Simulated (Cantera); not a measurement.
A perfectly stirred reactor is fed with C2H4 : O2 : N2 = 0.0035 : 0.0064 : 1 (molar parts), at 488 Torr; it is held at 1025 K, and followed from long to short residence time.

Detailed kinetics in Cantera: GRI-Mech 3.0 (53 species, 325 reactions). GRI-Mech 3.0 was tuned for natural gas; its chemistry of ethylene as a main component is partial and can be far from experiment.

Problem. Predict: x(C2H4) at τ = 18.0 s; x(O2) at τ = 18.0 s; x(CH3) at τ = 18.0 s; x(O) at τ = 18.0 s; x(C2H4) at τ = 53.0 ms; x(O2) at τ = 53.0 ms; x(CH3) at τ = 53.0 ms; x(O) at τ = 53.0 ms.

Solution. 
- x(C2H4) at τ = 18.0 s = 0.000235
- x(O2) at τ = 18.0 s = 0.000507
- x(CH3) at τ = 18.0 s = 1.00e-6
- x(O) at τ = 18.0 s = 8.45e-9
- x(C2H4) at τ = 53.0 ms = 0.00176
- x(O2) at τ = 53.0 ms = 0.00380
- x(CH3) at τ = 53.0 ms = 7.79e-6
- x(O) at τ = 53.0 ms = 1.50e-7
